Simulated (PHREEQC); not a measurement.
Dissolve 0.026 mol/kgw NH3, 0.00049 mol/kgw H4SiO4 and 0.016 mol/kgw CO2 at 25 °C. Closed to the air; pH follows from the charge balance.

All values are PHREEQC results (ion-association model, phreeqc.dat), not measurements.

Task: Give the saturation index SI = log(IAP/K) of SiO2(a) (SiO2), Chalcedony (SiO2), Quartz (SiO2), before anything precipitates. Which could form?

Result: SiO2(a) -0.67; Chalcedony +0.17; Quartz +0.60. Supersaturated: Chalcedony, Quartz. (pH 9.02.)

Carbamate, which ammonia and carbonate form, is missing from the database.
